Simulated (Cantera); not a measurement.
A Cantera script and what it prints.

```python
import numpy as np
import cantera as ct

gas_names = """
    NH3 H2O NO2
""".split()
cond_names = """
    HgO(s) Hg(cr) Hg(L)
""".split()


# ... load() reads the species with a 1 bar reference pressure and builds the phases ...
species = {s.name: s for s in load("nasa_gas.yaml", gas_names) + load("nasa_condensed.yaml", cond_names)}
# Each term lists the table entries of one substance; the one whose range holds T is used.
reactions = {
    '7 HgO + 2 NH3(g) = 3 H2O(g) + 2 NO2(g) + 7 Hg':
        [(-7, ['HgO(s)']), (-2, ['NH3']), (3, ['H2O']), (2, ['NO2']), (7, ['Hg(cr)', 'Hg(L)'])],
}


def pick(names, T):
    return next(species[n] for n in names if species[n].thermo.min_temp <= T <= species[n].thermo.max_temp)


results = []
for label, terms in reactions.items():
    print(label)
    print("     T/K   dH/kJ  dS/(J/K)   dG/kJ   log10 K")
    for T in [350, 400, 450, 500, 550, 600, 650, 700, 750]:
        used = [(nu, pick(names, T)) for nu, names in terms]
        dH = sum(nu * s.thermo.h(T) for nu, s in used) / 1e6
        dS = sum(nu * s.thermo.s(T) for nu, s in used) / 1e3
        dG = dH - T * dS / 1e3
        logK = -dG * 1e6 / (ct.gas_constant * T * np.log(10))
        results.append((label, T, dH, dS, dG, logK, [s.name for _, s in used]))
        print(f"{T:8g} {dH:8.1f} {dS:8.1f} {dG:8.1f} {logK:8.2f}")
```

It prints:

```
7 HgO + 2 NH3(g) = 3 H2O(g) + 2 NO2(g) + 7 Hg
     T/K   dH/kJ  dS/(J/K)   dG/kJ   log10 K
     350     69.4    698.7   -175.2    26.14
     400     67.8    694.4   -210.0    27.42
     450     65.5    689.1   -244.6    28.39
     500     62.6    683.1   -278.9    29.14
     550     59.3    676.8   -312.9    29.72
     600     55.6    670.3   -346.6    30.17
     650     51.5    663.8   -379.9    30.53
     700     47.2    657.4   -413.0    30.81
     750     42.7    651.1   -445.7    31.04
```

Standard-state values (1 bar) from the NASA 1993 polynomials, evaluated with Cantera. Condensed species are held in their standard states even where they would react or evaporate.
